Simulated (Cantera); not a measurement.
A closed system holds: 1 mol MgO, 2.3 mol HI, 0.8 mol O2, 0.14 mol H2O, held at 2.30 bar.

These are equilibrium values from Cantera (NASA tables, ideal gas, pure condensed phases), not measurements of a reactor. Candidate condensed phases: H2O, I2, Mg, MgI2, MgO, Mg(OH)2; 20 gas species. Equilibrium is a limit: real reactors are often held back by kinetics, nucleation or transport. All values below are at 1475 K.

Base state: H2O 0.404, I 0.325, I2 0.198, O2 0.0712, HI 0.00212, OH 7.81e-5 (mole fractions); condensed: MgO(s).

### Question
What changes in the equilibrium state with this change: pressure from 2.30 bar to 0.260 bar?

### Answer
```tsv
species	before	after
I	0.325	0.521
H2O	0.404	0.357
O2	0.0712	0.0628
I2	0.198	0.0576
OH	7.81e-5	0.000123
HI	0.00212	0.00192
MgO(s), mol	1.00	1.00
```
